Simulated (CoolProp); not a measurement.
A single-stage vapour-compression cycle with the fluid: evaporating at 273.15 K (dew point), condensing at 325.15 K (bubble point), superheat 10 K, subcooling 0 K, compressor efficiency 0.85, no pressure losses. The same conditions are run with several fluids, on thermodynamics alone (safety and materials aside).

Model: reference Helmholtz-energy equation of state of each fluid (R1234yf: Lemmon 2022; R1336mzz(E): Akasaka 2023; isobutane: Bücker 2006; n-perfluoropentane: Gao 2022; hydrogen sulfide: Lemmon 2006; chloromethane (R40): Thol 2014), in CoolProp.

```csv
fluid,cooling COP,pressure ratio,discharge temperature (K),refrigerating effect (kJ/kg),volumetric capacity (kJ/m³)
R1234yf,3.09,4.32,…,99.6,1670
R1336mzz(E),3.30,6.26,328.1,101,528
isobutane,3.43,4.58,334.1,…,992
n-perfluoropentane,2.86,7.24,325.1,51.9,194
hydrogen sulfide,…,3.59,404.7,…,5930
chloromethane (R40),3.61,4.55,396.5,327,1920
```

Fill in the missing entries.


- R1234yf, discharge temperature (K): 334.7
- isobutane, refrigerating effect (kJ/kg): 243
- hydrogen sulfide, cooling COP: 3.29
- hydrogen sulfide, refrigerating effect (kJ/kg): 357

The compression ends wet for: n-perfluoropentane.
